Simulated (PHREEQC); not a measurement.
Part of a PHREEQC output (Pitzer model, pitzer.dat) (species under 1e-09 mol/kgw left out):

```
Initial solution 1.

-----------------------------Solution composition------------------------------

	Elements           Molality       Moles

	K                 3.600e-02   3.600e-02
	S(6)              3.600e-02   3.600e-02

----------------------------Description of solution----------------------------

                                       pH  =   1.990      Charge balance
                                       pe  =   4.000
    Specific Conductance (µS/cm,  70°C)  = 19117
                        Density (g/cm³)  =   0.98109
                               Volume (L)  =   1.02427
                        Activity of water  =   0.999
                 Ionic strength (mol/kgw)  =   6.248e-02
                       Mass of water (kg)  =   1.000e+00
                 Total alkalinity (eq/kg)  =  -3.600e-02
                       Temperature (°C)  =  70.00
                  Electrical balance (eq)  =  -1.692e-12
 Percent error, 100*(Cat-|An|)/(Cat+|An|)  =  -0.00
                               Iterations  =  15
                         Gamma iterations  =   4
                      Osmotic coefficient  =   0.89087
                         Density of water  =   0.97776
                                  Total H  = 1.110484e+02
                                  Total O  = 5.565022e+01

----------------------------Distribution of species----------------------------

                                                    MacInnes  MacInnes
                                MacInnes       Log       Log       Log    mole V
   Species          Molality    Activity  Molality  Activity     Gamma  cm³/mol

   H+              1.324e-02   1.023e-02    -1.878    -1.990    -0.112      0.00
   H2O             5.551e+01   9.986e-01     1.744    -0.001     0.000     18.43
K             3.600e-02
   K+              3.600e-02   2.779e-02    -1.444    -1.556    -0.112     10.09
S(6)          3.600e-02
   HSO4-           2.276e-02   1.784e-02    -1.643    -1.749    -0.106     41.68
   SO4-2           1.324e-02   4.811e-03    -1.878    -2.318    -0.440     16.30

------------------------------Saturation indices-------------------------------

  Phase               SI** log IAP   log K(343 K,   1 atm)

  Arcanite         -3.91     -5.43   -1.52  K2SO4
  H2O(g)           -0.52     -0.00    0.51  H2O
  Misenite        -29.81    -40.61  -10.81  K8H6(SO4)7

**For a gas, SI = log10(fugacity). Fugacity = pressure * phi / 1 atm.
  For ideal gases, phi = 1.
```

Question: What share of the S does its main species hold, and what mean charge does dissolved S carry?

Answer: HSO4- holds 63 % of the S; over all its species the charge per S is -1.37.

This is a speciation only: nothing precipitates in the calculation. Complexes and solids missing from the database can't appear. At this temperature some constants are extrapolated from 25 °C, and those without enthalpy data are left unchanged. Rows of some solids may be left out of the saturation table. The pe isn't typed and stays at its default of 4, so the indices of metals, sulfur and redox gases mean little. Solids whose constants lack an enthalpy keep their 25 °C log K in the table.
